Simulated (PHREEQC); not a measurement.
Predominance of Fe at 10 °C: total Fe 0.003 mol/kgw, in an inert sodium salt; pH is set by adding NaOH or an inert acid, and the ionic strength runs from 0.11 to 0.24 mol/kgw over the map. No CO2 enters from the air. The second axis is pe, inside the stability field of water, with full redox equilibrium. Solids allowed: Hematite, Magnetite. Others were left out.  Each point names the form that holds most of the Fe.

Equilibrium calculation in PHREEQC: ion-association model, wateq4f.dat.

Task: Which form predominates at each of these points? (1) pH 9, pe 2 (Eh 0.11 V); (2) pH 1, pe 7 (Eh 0.39 V); (3) pH 5, pe 7 (Eh 0.39 V); (4) pH 1, pe 3 (Eh 0.17 V); (5) pH 8, pe -6 (Eh -0.34 V); (6) pH 9, pe -7 (Eh -0.39 V).

Result: (1) Hematite (solid); (2) Fe+2; (3) Hematite (solid); (4) Fe+2; (5) Magnetite (solid); (6) Magnetite (solid).

Phases and species missing from the database can't appear, and slow reactions may keep a real system off this map. Constants without temperature data keep their 25 °C values here. Solid Fe(OH)2 and iron metal are not in the database.
